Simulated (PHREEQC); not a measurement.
PHREEQC input (ion-association model, wateq4f.dat):

```
SOLUTION 1
  temp 25
  units mol/kgw
  pH 7 charge
  C(4) 0.38
  K 0.76
  Si 0.0002
END
```

Output (species under 1e-10 mol/kgw left out):

```
Initial solution 1.

-----------------------------Solution composition------------------------------

	Elements           Molality       Moles

	C(4)              3.800e-01   3.800e-01
	K                 7.600e-01   7.600e-01
	Si                2.000e-04   2.000e-04

----------------------------Description of solution----------------------------

                                       pH  =  11.543      Charge balance
                                       pe  =   4.000
                        Activity of water  =   0.981
                 Ionic strength (mol/kgw)  =   1.134e+00
                       Mass of water (kg)  =   1.000e+00
                 Total alkalinity (eq/kg)  =   7.600e-01
                       Total CO2 (mol/kg)  =   3.800e-01
                       Temperature (°C)  =  25.00
                  Electrical balance (eq)  =  -2.008e-10
 Percent error, 100*(Cat-|An|)/(Cat+|An|)  =  -0.00
                               Iterations  =   9
                                  Total H  = 1.110253e+02
                                  Total O  = 5.665303e+01

----------------------------Distribution of species----------------------------

                                               Log       Log       Log    mole V
   Species          Molality    Activity  Molality  Activity     Gamma  cm³/mol

   OH-             6.015e-03   3.428e-03    -2.221    -2.465    -0.244     (0)
   H2O             5.551e+01   9.805e-01     1.744    -0.009     0.000     18.07
C(4)          3.800e-01
   CO3-2           3.738e-01   6.617e-02    -0.427    -1.179    -0.752     (0)
   HCO3-           6.228e-03   4.040e-03    -2.206    -2.394    -0.188     (0)
   CO2             2.043e-08   2.652e-08    -7.690    -7.576     0.113     (0)
K             7.600e-01
   K+              7.600e-01   4.505e-01    -0.119    -0.346    -0.227     (0)
Si            2.000e-04
   H3SiO4-         1.837e-04   1.091e-04    -3.736    -3.962    -0.226     (0)
   H2SiO4-2        1.464e-05   2.592e-06    -4.834    -5.586    -0.752     (0)
   H4SiO4          1.632e-06   2.118e-06    -5.787    -5.674     0.113     (0)

------------------------------Saturation indices-------------------------------

  Phase               SI** log IAP   log K(298 K,   1 atm)

  Chalcedony       -2.11     -5.66   -3.55  SiO2
  CO2(g)           -6.11     -7.58   -1.47  CO2
  Cristobalite     -2.07     -5.66   -3.59  SiO2
  H2(g)           -31.09    -34.24   -3.15  H2
  H2O(g)           -1.52     -0.01    1.51  H2O
  O2(g)           -21.03    -23.92   -2.89  O2
  Quartz           -1.68     -5.66   -3.98  SiO2
  Silicagel        -2.64     -5.66   -3.02  SiO2
  SiO2(a)          -2.95     -5.66   -2.71  SiO2

**For a gas, SI = log10(fugacity). Fugacity = pressure * phi / 1 atm.
  For ideal gases, phi = 1.
```

This is a speciation only: nothing precipitates in the calculation. The ionic strength is past about 0.7 mol/kgw, beyond the range of this activity model, so the values are rough. Complexes and solids missing from the database can't appear. Rows of some solids may be left out of the saturation table. The pe isn't typed and stays at its default of 4, so the indices of metals, sulfur and redox gases mean little.
